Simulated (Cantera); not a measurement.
Predominance diagram of Fe at 1525 K against the partial pressures of O2 and H2O (log10, bar). Source: NASA polynomial tables (part measured, part estimated), evaluated in Cantera. Candidates: Fe(γ), FeO(s), Fe2O3(s), Fe3O4(s). Only these pure phases compete in this equilibrium. FeO: taken at fixed stoichiometry.

**Question.** Which phase is stable at these pairs, and which metal-bearing vapour leads over it? (-15.8, -11.9); (-6.2, -6.5); (-13.4, -1.1); (-1.4, -14); (-11, -2.2); (-14.6, -7.6); (-0.2, -9.7)

**Answer.** 
```json
[
 {"log p(O2)": "-15.8", "log p(H2O)": "-11.9", "phase": "Fe(γ)", "chief vapour": "Fe", "log p (bar)": "-6.6"},
 {"log p(O2)": "-6.2", "log p(H2O)": "-6.5", "phase": "Fe3O4(s)", "chief vapour": "FeO", "log p (bar)": "-9.6"},
 {"log p(O2)": "-13.4", "log p(H2O)": "-1.1", "phase": "Fe(γ)", "chief vapour": "Fe(OH)2", "log p (bar)": "-6.6"},
 {"log p(O2)": "-1.4", "log p(H2O)": "-14", "phase": "Fe2O3(s)", "chief vapour": "FeO", "log p (bar)": "-10.4"},
 {"log p(O2)": "-11", "log p(H2O)": "-2.2", "phase": "FeO(s)", "chief vapour": "Fe(OH)2", "log p (bar)": "-6.9"},
 {"log p(O2)": "-14.6", "log p(H2O)": "-7.6", "phase": "Fe(γ)", "chief vapour": "Fe", "log p (bar)": "-6.6"},
 {"log p(O2)": "-0.2", "log p(H2O)": "-9.7", "phase": "Fe2O3(s)", "chief vapour": "FeO", "log p (bar)": "-10.7"}
]
```
